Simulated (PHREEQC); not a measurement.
PHREEQC input (ion-association model, wateq4f.dat):

```
SOLUTION 1
  temp 25
  units mol/kgw
  pH 7 charge
  C(4) 0.00012
END
```

Output (species under 1e-12 mol/kgw left out):

```
Initial solution 1.

-----------------------------Solution composition------------------------------

	Elements           Molality       Moles

	C(4)              1.200e-04   1.200e-04

----------------------------Description of solution----------------------------

                                       pH  =   5.150      Charge balance
                                       pe  =   4.000
                        Activity of water  =   1.000
                 Ionic strength (mol/kgw)  =   7.109e-06
                       Mass of water (kg)  =   1.000e+00
                 Total alkalinity (eq/kg)  =   1.036e-15
                       Total CO2 (mol/kg)  =   1.200e-04
                       Temperature (°C)  =  25.00
                  Electrical balance (eq)  =  -1.036e-15
 Percent error, 100*(Cat-|An|)/(Cat+|An|)  =  -0.00
                               Iterations  =   7
                                  Total H  = 1.110124e+02
                                  Total O  = 5.550646e+01

----------------------------Distribution of species----------------------------

                                               Log       Log       Log    mole V
   Species          Molality    Activity  Molality  Activity     Gamma  cm³/mol

   H+              7.109e-06   7.087e-06    -5.148    -5.150    -0.001      0.00
   OH-             1.417e-09   1.413e-09    -8.849    -8.850    -0.001     (0)
   H2O             5.551e+01   1.000e+00     1.744    -0.000     0.000     18.07
C(4)          1.200e-04
   CO2             1.129e-04   1.129e-04    -3.947    -3.947     0.000     (0)
   HCO3-           7.107e-06   7.085e-06    -5.148    -5.150    -0.001     (0)
   CO3-2           4.747e-11   4.689e-11   -10.324   -10.329    -0.005     (0)

------------------------------Saturation indices-------------------------------

  Phase               SI** log IAP   log K(298 K,   1 atm)

  CO2(g)           -2.48     -3.95   -1.47  CO2
  H2(g)           -18.30    -21.45   -3.15  H2
  H2O(g)           -1.51     -0.00    1.51  H2O
  O2(g)           -46.59    -49.48   -2.89  O2

**For a gas, SI = log10(fugacity). Fugacity = pressure * phi / 1 atm.
  For ideal gases, phi = 1.
```

No solid was allowed to form. Rows of some solids may be left out of the saturation table. The pe isn't typed and stays at its default of 4, so the indices of metals, sulfur and redox gases mean little.
